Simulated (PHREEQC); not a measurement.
Part of a PHREEQC output (ion-association model, phreeqc.dat) (species under 1e-09 mol/kgw left out):

```
Initial solution 1.

-----------------------------Solution composition------------------------------

	Elements           Molality       Moles

	C(4)              1.900e-03   1.900e-03
	K                 2.400e-05   2.400e-05
	Na                1.900e-03   1.900e-03
	P                 1.200e-05   1.200e-05

----------------------------Description of solution----------------------------

                                       pH  =   7.954      Charge balance
                                       pe  =   4.000
    Specific Conductance (µS/cm,  80°C)  = 450
                        Density (g/cm³)  =   0.97190
                               Volume (L)  =   1.02908
                        Activity of water  =   1.000
                 Ionic strength (mol/kgw)  =   1.944e-03
                       Mass of water (kg)  =   1.000e+00
                 Total alkalinity (eq/kg)  =   1.912e-03
                       Total CO2 (mol/kg)  =   1.900e-03
                       Temperature (°C)  =  80.00
                  Electrical balance (eq)  =   6.645e-15
 Percent error, 100*(Cat-|An|)/(Cat+|An|)  =   0.00
                               Iterations  =   7
                                  Total H  = 1.110143e+02
                                  Total O  = 5.551195e+01

----------------------------Distribution of species----------------------------

                                               Log       Log       Log    mole V
   Species          Molality    Activity  Molality  Activity     Gamma  cm³/mol

   OH-             2.453e-05   2.321e-05    -4.610    -4.634    -0.024     -4.64
   H+              1.169e-08   1.111e-08    -7.932    -7.954    -0.022      0.00
   H2O             5.551e+01   9.999e-01     1.744    -0.000     0.000     18.54
C(4)          1.900e-03
   HCO3-           1.838e-03   1.742e-03    -2.736    -2.759    -0.023     25.53
   CO2             4.213e-05   4.215e-05    -4.375    -4.375     0.000     37.40
   CO3-2           1.456e-05   1.174e-05    -4.837    -4.930    -0.093     -9.12
   NaCO3-          4.311e-06   4.082e-06    -5.365    -5.389    -0.024     -1.00
   NaHCO3          1.350e-06   1.351e-06    -5.870    -5.869     0.000      1.80
K             2.400e-05
   K+              2.400e-05   2.271e-05    -4.620    -4.644    -0.024      9.94
Na            1.900e-03
   Na+             1.894e-03   1.794e-03    -2.723    -2.746    -0.024      0.09
   NaCO3-          4.311e-06   4.082e-06    -5.365    -5.389    -0.024     -1.00
   NaHCO3          1.350e-06   1.351e-06    -5.870    -5.869     0.000      1.80
   NaHPO4-         3.186e-08   3.020e-08    -7.497    -7.520    -0.023     32.04
P             1.200e-05
   HPO4-2          1.071e-05   8.631e-06    -4.970    -5.064    -0.094      2.78
   H2PO4-          1.256e-06   1.190e-06    -5.901    -5.924    -0.023     31.34
   NaHPO4-         3.186e-08   3.020e-08    -7.497    -7.520    -0.023     32.04
   PO4-3           1.450e-09   8.862e-10    -8.839    -9.052    -0.214    -30.85

------------------------------Saturation indices-------------------------------

  Phase               SI** log IAP   log K(353 K,   1 atm)

  CO2(g)           -2.48     -4.38   -1.90  CO2
  H2(g)           -24.13    -27.26   -3.13  H2
  H2O(g)           -0.33     -0.00    0.33  H2O
  O2(g)           -19.77    -22.88   -3.11  O2

**For a gas, SI = log10(fugacity). Fugacity = pressure * phi / 1 atm.
  For ideal gases, phi = 1.
```

Question: What share of the C does its main species hold, and what mean charge does dissolved C carry?

Answer: HCO3- holds 97 % of the C; over all its species the charge per C is -0.98.

This is a speciation only: nothing precipitates in the calculation. Away from 25 °C the constants follow the database's enthalpies or fits; those with neither stay at their 25 °C values. Rows of some solids may be left out of the saturation table. The pe isn't typed and stays at its default of 4, so the indices of metals, sulfur and redox gases mean little. Solids whose constants lack an enthalpy keep their 25 °C log K in the table.
